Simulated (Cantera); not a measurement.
Cantera run:

```python
import numpy as np
import cantera as ct

gas_names = """
    H OH
""".split()
cond_names = """
    HgO(s) Hg(cr) Hg(L)
""".split()


def load(file, names, dense=False):
    # The tables refer to 1 bar. Condensed volumes are neglected.
    table = {s.name: s for s in ct.Species.list_from_file(file)}
    out = []
    for n in names:
        d = dict(table[n].input_data)
        d["thermo"] = dict(d["thermo"], **{"reference-pressure": 1e5})
        if dense:
            d["equation-of-state"] = {"model": "constant-volume", "density": "1e6 g/cm^3"}
        out.append(ct.Species.from_dict(d))
    return out


species = {s.name: s for s in load("nasa_gas.yaml", gas_names) + load("nasa_condensed.yaml", cond_names)}
# Each term lists the table entries of one substance; the one whose range holds T is used.
reactions = {
    'H(g) + HgO = OH(g) + Hg':
        [(-1, ['H']), (-1, ['HgO(s)']), (1, ['OH']), (1, ['Hg(cr)', 'Hg(L)'])],
}


def pick(names, T):
    return next(species[n] for n in names if species[n].thermo.min_temp <= T <= species[n].thermo.max_temp)


results = []
for label, terms in reactions.items():
    print(label)
    print("     T/K   dH/kJ  dS/(J/K)   dG/kJ   log10 K")
    for T in [423, 448, 473, 498, 523, 548, 573, 598, 623, 648, 673]:
        used = [(nu, pick(names, T)) for nu, names in terms]
        dH = sum(nu * s.thermo.h(T) for nu, s in used) / 1e6
        dS = sum(nu * s.thermo.s(T) for nu, s in used) / 1e3
        dG = dH - T * dS / 1e3
        logK = -dG * 1e6 / (ct.gas_constant * T * np.log(10))
        results.append((label, T, dH, dS, dG, logK, [s.name for _, s in used]))
        print(f"{T:8g} {dH:8.1f} {dS:8.1f} {dG:8.1f} {logK:8.2f}")
```

It prints:

```
H(g) + HgO = OH(g) + Hg
     T/K   dH/kJ  dS/(J/K)   dG/kJ   log10 K
     423    -89.1     71.3   -119.3    14.73
     448    -89.5     70.5   -121.1    14.11
     473    -89.8     69.7   -122.8    13.56
     498    -90.2     68.9   -124.5    13.06
     523    -90.6     68.1   -126.3    12.61
     548    -91.0     67.4   -127.9    12.20
     573    -91.5     66.6   -129.6    11.82
     598    -91.9     65.8   -131.3    11.47
     623    -92.4     65.1   -132.9    11.14
     648    -92.9     64.3   -134.5    10.84
     673    -93.3     63.6   -136.1    10.57
```

Standard-state values (1 bar) from the NASA 1993 polynomials, evaluated with Cantera. Condensed species are held in their standard states even where they would react or evaporate.
